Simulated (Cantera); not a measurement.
Predominance diagram of Ca at 625 K against the partial pressures of O2 and F2 (log10, bar). Cantera with NASA thermochemical tables; ideal gases at 1 bar, condensed phases pure. Candidates: Ca(s), CaF2(s), CaO(s). Only these pure phases compete in this equilibrium. Not in the tables: oxide halides.

Problem. Which phase is stable at these pairs, and which metal-bearing vapour leads over it? (-1.9, 0); (-51.4, -31); (-19.4, -37.2); (-51.4, -49.6); (-60.2, -6.2); (-28.1, -6.2); (-54.3, -12.4)

Solution. 
```
log p(O2)  log p(F2)    phase  chief vapour  log p (bar)
---------  ---------  -------  ------------  -----------
-1.9               0  CaF2(s)          CaF2        -26.4
-51.4            -31  CaF2(s)          CaF2        -26.4
-19.4          -37.2  CaF2(s)          CaF2        -26.4
-51.4          -49.6  CaF2(s)          CaF2        -26.4
-60.2           -6.2  CaF2(s)          CaF2        -26.4
-28.1           -6.2  CaF2(s)          CaF2        -26.4
-54.3          -12.4  CaF2(s)          CaF2        -26.4
```
